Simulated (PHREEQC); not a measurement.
Part of a PHREEQC output (ion-association model, wateq4f.dat) (species under 1e-09 mol/kgw left out):

```
Initial solution 1.

-----------------------------Solution composition------------------------------

	Elements           Molality       Moles

	As(3)             3.600e-04   3.600e-04
	Cl                1.160e-03   1.160e-03
	Pb                5.800e-04   5.800e-04

----------------------------Description of solution----------------------------

                                       pH  =   5.512      Charge balance
                                       pe  =   4.000
                        Activity of water  =   1.000
                 Ionic strength (mol/kgw)  =   1.695e-03
                       Mass of water (kg)  =   1.000e+00
                 Total alkalinity (eq/kg)  =   2.671e-18
                       Temperature (°C)  =  25.00
                  Electrical balance (eq)  =   9.300e-17
 Percent error, 100*(Cat-|An|)/(Cat+|An|)  =   0.00
                               Iterations  =   7
                                  Total H  = 1.110135e+02
                                  Total O  = 5.550730e+01

----------------------------Distribution of species----------------------------

                                               Log       Log       Log    mole V
   Species          Molality    Activity  Molality  Activity     Gamma  cm³/mol

   H+              3.209e-06   3.074e-06    -5.494    -5.512    -0.019      0.00
   OH-             3.411e-09   3.257e-09    -8.467    -8.487    -0.020     (0)
   H2O             5.551e+01   1.000e+00     1.744    -0.000     0.000     18.07
As(3)         3.600e-04
   H3AsO3          3.599e-04   3.601e-04    -3.444    -3.444     0.000     (0)
   H2AsO3-         8.682e-08   8.293e-08    -7.061    -7.081    -0.020     (0)
Cl            1.160e-03
   Cl-             1.139e-03   1.088e-03    -2.943    -2.964    -0.020     (0)
   PbCl+           2.097e-05   2.003e-05    -4.678    -4.698    -0.020     (0)
   PbCl2           3.452e-08   3.454e-08    -7.462    -7.462     0.000     (0)
Pb            5.800e-04
   Pb+2            5.558e-04   4.627e-04    -3.255    -3.335    -0.080     (0)
   PbCl+           2.097e-05   2.003e-05    -4.678    -4.698    -0.020     (0)
   PbOH+           3.073e-06   2.935e-06    -5.512    -5.532    -0.020     (0)
   Pb2OH+3         4.593e-08   3.040e-08    -7.338    -7.517    -0.179     (0)
   PbCl2           3.452e-08   3.454e-08    -7.462    -7.462     0.000     (0)

------------------------------Saturation indices-------------------------------

  Phase               SI** log IAP   log K(298 K,   1 atm)

  Arsenolite       -5.51     -6.89   -1.38  As2O3
  As_native       -19.45    -31.98  -12.53  As
  Claudetite       -5.55     -6.89   -1.34  As2O3
  Cotunnite        -4.49     -9.26   -4.77  PbCl2
  H2(g)           -19.02    -22.17   -3.15  H2
  H2O(g)           -1.51     -0.00    1.51  H2O
  Litharge         -5.03      7.69   12.72  PbO
  Massicot         -5.22      7.69   12.91  PbO
  Minium          -31.60     42.09   73.69  Pb3O4
  O2(g)           -45.14    -48.03   -2.89  O2
  Pb(OH)2          -0.46      7.69    8.15  Pb(OH)2
  Pb2O(OH)2       -10.82     15.38   26.20  PbO:Pb(OH)2
  Pb2O3           -26.64     34.40   61.04  Pb2O3
  PbMetal         -15.60    -11.33    4.27  Pb
  PbO:0.3H2O       -5.29      7.69   12.98  PbO:0.33H2O
  Plattnerite     -22.59     26.71   49.30  PbO2

**For a gas, SI = log10(fugacity). Fugacity = pressure * phi / 1 atm.
  For ideal gases, phi = 1.
```

Question: What share of the Pb does its main species hold, and what mean charge does dissolved Pb carry?

Answer: Pb+2 holds 96 % of the Pb; over all its species the charge per Pb is 1.96.

Precipitation was switched off in this run. Complexes and solids missing from the database can't appear. Rows of some solids may be left out of the saturation table. The pe isn't typed and stays at its default of 4, so the indices of metals, sulfur and redox gases mean little.
